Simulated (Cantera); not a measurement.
Standard-state values (1 bar) from the NASA 1993 polynomials, evaluated with Cantera. Values are per mole of reaction as written; species without (g) are pure solids or liquids, kept so even where they would boil at 1 bar. The tables' values for SiF2 are old estimates.

Question: Between 300 and 2073 K, where is each reaction favourable under standard conditions?
- SiF4(g) + 2 Si2N2O = O2(g) + 2 SiF2(g) + Si3N4

Answer: 
- SiF4(g) + 2 Si2N2O = O2(g) + 2 SiF2(g) + Si3N4: ΔG° is 1453 kJ at 300 K and 708 kJ at 2073 K; it stays positive (K < 1). ΔH° is 1531 kJ and ΔS° 397 J/K at 2073 K.
